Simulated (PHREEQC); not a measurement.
0.016 mol of Quartz (SiO2) reacts with 1 kg of water at 25 °C by the database's rate law, with 85 m² per mol, salt factor 1. Oxygen is held at 0.21 atm. CO2 from the air is kept out. Precipitation was switched off in this run.

Equilibrium calculation in PHREEQC: ion-association model, phreeqc.dat.

Q: Predict SI of Quartz at time (s) = 1000, 3980, 10000, 15800, 25100.

A: 
```csv
time (s),SI of Quartz
1000,-6.58
3980,-5.98
10000,-5.58
15800,-5.38
25100,-5.18
```
